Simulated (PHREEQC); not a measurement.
PHREEQC input (ion-association model, wateq4f.dat):

```
SOLUTION 1
  temp 25
  units mmol/kgw
  pH 7 charge
  S(6) 2.8
  Zn 1.5
  Cl 0.13
  Ni 0.032
  Na 2.6
END
```

Output:

```
Initial solution 1.

-----------------------------Solution composition------------------------------

	Elements           Molality       Moles

	Cl                1.300e-04   1.300e-04
	Na                2.600e-03   2.600e-03
	Ni                3.200e-05   3.200e-05
	S(6)              2.800e-03   2.800e-03
	Zn                1.500e-03   1.500e-03

----------------------------Description of solution----------------------------

                                       pH  =   4.283      Charge balance
                                       pe  =   4.000
                        Activity of water  =   1.000
                 Ionic strength (mol/kgw)  =   8.686e-03
                       Mass of water (kg)  =   1.000e+00
                 Total alkalinity (eq/kg)  =  -6.600e-05
                       Temperature (°C)  =  25.00
                  Electrical balance (eq)  =   6.940e-12
 Percent error, 100*(Cat-|An|)/(Cat+|An|)  =   0.00
                               Iterations  =   8
                                  Total H  = 1.110125e+02
                                  Total O  = 5.551742e+01

----------------------------Distribution of species----------------------------

                                               Log       Log       Log    mole V
   Species          Molality    Activity  Molality  Activity     Gamma  cm³/mol

   H+              5.674e-05   5.208e-05    -4.246    -4.283    -0.037      0.00
   OH-             2.122e-10   1.922e-10    -9.673    -9.716    -0.043     (0)
   H2O             5.551e+01   9.999e-01     1.744    -0.000     0.000     18.07
Cl            1.300e-04
   Cl-             1.297e-04   1.175e-04    -3.887    -3.930    -0.043     (0)
   ZnCl+           2.835e-07   2.572e-07    -6.547    -6.590    -0.042     (0)
   NiCl+           5.788e-09   5.253e-09    -8.237    -8.280    -0.042     (0)
   ZnOHCl          6.063e-11   6.075e-11   -10.217   -10.216     0.001     (0)
   ZnCl2           3.159e-11   3.166e-11   -10.500   -10.500     0.001     (0)
   NiCl2           2.237e-12   2.242e-12   -11.650   -11.649     0.001     (0)
   ZnCl3-          4.602e-15   4.175e-15   -14.337   -14.379    -0.042     (0)
   ZnCl4-2         3.595e-19   2.459e-19   -18.444   -18.609    -0.165     (0)
H(0)          3.832e-20
   H2              1.916e-20   1.920e-20   -19.718   -19.717     0.001     (0)
Na            2.600e-03
   Na+             2.579e-03   2.342e-03    -2.589    -2.630    -0.042     (0)
   NaSO4-          2.146e-05   1.954e-05    -4.668    -4.709    -0.041     (0)
Ni            3.200e-05
   Ni+2            2.623e-05   1.779e-05    -4.581    -4.750    -0.169     (0)
   NiSO4           5.761e-06   5.773e-06    -5.239    -5.239     0.001     (0)
   NiCl+           5.788e-09   5.253e-09    -8.237    -8.280    -0.042     (0)
   Ni(SO4)2-2      7.605e-10   5.158e-10    -9.119    -9.287    -0.169     (0)
   NiOH+           5.196e-11   4.716e-11   -10.284   -10.326    -0.042     (0)
   NiCl2           2.237e-12   2.242e-12   -11.650   -11.649     0.001     (0)
   Ni(OH)2         6.546e-16   6.559e-16   -15.184   -15.183     0.001     (0)
   Ni(OH)3-        1.388e-22   1.259e-22   -21.858   -21.900    -0.042     (0)
O(0)          0.000e+00
   O2              0.000e+00   0.000e+00   -52.948   -52.947     0.001     (0)
S(6)          2.800e-03
   SO4-2           2.434e-03   1.664e-03    -2.614    -2.779    -0.165     (0)
   ZnSO4           3.165e-04   3.171e-04    -3.500    -3.499     0.001     (0)
   NaSO4-          2.146e-05   1.954e-05    -4.668    -4.709    -0.041     (0)
   HSO4-           9.276e-06   8.425e-06    -5.033    -5.074    -0.042     (0)
   Zn(SO4)2-2      6.324e-06   4.289e-06    -5.199    -5.368    -0.169     (0)
   NiSO4           5.761e-06   5.773e-06    -5.239    -5.239     0.001     (0)
   Ni(SO4)2-2      7.605e-10   5.158e-10    -9.119    -9.287    -0.169     (0)
Zn            1.500e-03
   Zn+2            1.177e-03   8.130e-04    -2.929    -3.090    -0.161     (0)
   ZnSO4           3.165e-04   3.171e-04    -3.500    -3.499     0.001     (0)
   Zn(SO4)2-2      6.324e-06   4.289e-06    -5.199    -5.368    -0.169     (0)
   ZnCl+           2.835e-07   2.572e-07    -6.547    -6.590    -0.042     (0)
   ZnOH+           1.886e-08   1.712e-08    -7.724    -7.767    -0.042     (0)
   ZnOHCl          6.063e-11   6.075e-11   -10.217   -10.216     0.001     (0)
   ZnCl2           3.159e-11   3.166e-11   -10.500   -10.500     0.001     (0)
   Zn(OH)2         3.766e-12   3.773e-12   -11.424   -11.423     0.001     (0)
   ZnCl3-          4.602e-15   4.175e-15   -14.337   -14.379    -0.042     (0)
   ZnCl4-2         3.595e-19   2.459e-19   -18.444   -18.609    -0.165     (0)
   Zn(OH)3-        2.524e-19   2.291e-19   -18.598   -18.640    -0.042     (0)
   Zn(OH)4-2       1.028e-27   6.971e-28   -26.988   -27.157    -0.169     (0)

------------------------------Saturation indices-------------------------------

  Phase               SI** log IAP   log K(298 K,   1 atm)

  Bianchite        -4.10     -5.87   -1.76  ZnSO4:6H2O
  Bunsenite        -8.63      3.82   12.45  NiO
  Goslarite        -3.91     -5.87   -1.96  ZnSO4:7H2O
  H2(g)           -16.57    -19.72   -3.15  H2
  H2O(g)           -1.51     -0.00    1.51  H2O
  Halite           -8.14     -6.56    1.58  NaCl
  Mirabilite       -6.93     -8.04   -1.11  Na2SO4:10H2O
  Morenosite       -5.17     -7.53   -2.36  NiSO4:7H2O
  Ni(OH)2          -6.98      3.82   10.80  Ni(OH)2
  Ni4(OH)6SO4     -28.08      3.92   32.00  Ni4(OH)6SO4
  O2(g)           -50.05    -52.95   -2.89  O2
  Retgersite       -5.49     -7.53   -2.04  NiSO4:6H2O
  Thenardite       -7.86     -8.04   -0.18  Na2SO4
  Zincite(c)       -5.66      5.48   11.14  ZnO
  Zincosite        -8.88     -5.87    3.01  ZnSO4
  Zn(OH)2-a        -6.97      5.48   12.45  Zn(OH)2
  Zn(OH)2-b        -6.27      5.48   11.75  Zn(OH)2
  Zn(OH)2-c        -6.72      5.48   12.20  Zn(OH)2
  Zn(OH)2-e        -6.02      5.48   11.50  Zn(OH)2
  Zn(OH)2-g        -6.23      5.48   11.71  Zn(OH)2
  Zn2(OH)2SO4      -7.89     -0.39    7.50  Zn2(OH)2SO4
  Zn2(OH)3Cl      -12.46      2.74   15.20  Zn2(OH)3Cl
  Zn3O(SO4)2      -25.28     -6.26   19.02  ZnO:2ZnSO4
  Zn4(OH)6SO4     -17.84     10.56   28.40  Zn4(OH)6SO4
  Zn5(OH)8Cl2     -27.54     10.96   38.50  Zn5(OH)8Cl2
  ZnCl2           -17.98    -10.95    7.03  ZnCl2
  ZnMetal         -36.85    -11.09   25.76  Zn
  ZnO(a)           -5.83      5.48   11.31  ZnO
  ZnSO4:H2O        -5.30     -5.87   -0.57  ZnSO4:H2O

**For a gas, SI = log10(fugacity). Fugacity = pressure * phi / 1 atm.
  For ideal gases, phi = 1.
```

No solid was allowed to form. Rows of some solids may be left out of the saturation table. The pe isn't typed and stays at its default of 4, so the indices of metals, sulfur and redox gases mean little.
